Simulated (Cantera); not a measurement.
# Dilute partial oxidation

An isothermal, constant-pressure homogeneous reactor starts with C2H4 : O2 : N2 = 0.023 : 0.002 : 1 (molar parts), equivalence ratio 34, at 1250 K and 0.720 atm.

Detailed kinetics in Cantera: GRI-Mech 3.0 (53 species, 325 reactions). GRI-Mech 3.0 was tuned for natural gas; its chemistry of ethylene as a main component is partial and can be far from experiment. GRI-Mech 3.0 stops at C3 and has no aromatics, soot or wall deposition, so with more carbon than oxygen in the feed, carbon stays in small species such as C2H2 where larger ones or solid carbon would form.

| t (s) | x C2H4 | x O2 | x HCN | x N2O | x H2O2 |
|---|---|---|---|---|---|
| 4.00e-5 | 0.0224 | 0.00195 | <1e-12 | <1e-12 | <1e-12 |
| 8.25e-5 | 0.0224 | 0.00195 | <1e-12 | <1e-12 | <1e-12 |
| 0.000170 | 0.0224 | 0.00195 | <1e-12 | <1e-12 | <1e-12 |
| 0.000350 | 0.0224 | 0.00195 | <1e-12 | <1e-12 | <1e-12 |
| 0.000722 | 0.0224 | 0.00195 | <1e-12 | <1e-12 | 3.97e-11 |
| 0.00149 | 0.0207 | 0.00138 | 2.64e-8 | 1.08e-10 | 6.24e-8 |
| 0.00307 | 0.0183 | 0.000690 | 8.37e-8 | 2.24e-10 | 1.63e-8 |
| 0.00632 | 0.0165 | 0.000341 | 1.08e-7 | 2.86e-10 | 4.05e-9 |
| 0.0130 | 0.0148 | 0.000161 | 1.17e-7 | 3.19e-10 | 1.33e-9 |
| 0.0269 | 0.0130 | 7.17e-5 | 1.19e-7 | 3.32e-10 | 5.22e-10 |
| 0.0554 | 0.0111 | 3.00e-5 | 1.20e-7 | 3.27e-10 | 2.03e-10 |
| 0.114 | 0.00920 | 1.19e-5 | 1.20e-7 | 3.06e-10 | 7.00e-11 |
| 0.235 | 0.00731 | 4.38e-6 | 1.20e-7 | 2.68e-10 | 2.05e-11 |
| 0.485 | 0.00547 | 1.39e-6 | 1.20e-7 | 2.10e-10 | 5.02e-12 |
| 1.00 | 0.00372 | 3.10e-7 | 1.19e-7 | 1.32e-10 | <1e-12 |
x: mole fraction; the columns are a selection and need not sum to one.

Equilibrium at this temperature and pressure: C2H4 0.000400, O2 <1e-12, HCN 0.0262, N2O <1e-12, H2O2 <1e-12 (gas phase only).
